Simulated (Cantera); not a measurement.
A closed system holds: 1 mol FeCl2, a varied amount of O2, 220 mol N2, equilibrated at 0.133 bar.

Equilibrium computed with Cantera from the NASA thermochemical tables; the gas is ideal and each condensed phase is pure. Candidate condensed phases: Fe, FeCl2, FeCl3, FeO, Fe2O3, Fe3O4; 19 gas species. Mutual solubility and eutectic melting of coexisting phases are not modelled. The tables' stoichiometric FeO is somewhat more stable than real wüstite, so its field is too wide. FeO: taken at fixed stoichiometry. Condensed phases not in the tables: FeOCl. Equilibrium is a limit: real reactors are often held back by kinetics, nucleation or transport.

Stable condensed phases, one row left out:

```
T in K \ n(O2) in mol
         0.044 0.089  0.18  0.37  0.75   1.5   3.1
   1773      A     B     C     C     C     C     C
   1698      C     C     C     C     C     C     C
   1623      C     C     C     C     C     C     C
   1548      C     C     C     C     C     C     C
   1473      C     C     C     C     C     C     C
   1398      C     C     C     C     D     D     D
   1323      C     C     D     D     D     D     D
   1248      D     D     D     D     D     D     D
   1173      D     D     D     D     D     D     D
   1098      D     D     D     D     D     D     D
   1023      C     D     D     D     D     D     D
    873      C     E     D     D     D     D     D
    798      F     F     F     D     D     D     D
```

A: FeO; B: FeO + Fe3O4; C: Fe3O4; D: Fe2O3; E: Fe2O3 + Fe3O4; F: FeCl2 + Fe2O3.

Problem. Give the row for 948 K.

Solution. 0.044: Fe3O4; 0.089: Fe2O3; 0.18: Fe2O3; 0.37: Fe2O3; 0.75: Fe2O3; 1.5: Fe2O3; 3.1: Fe2O3.
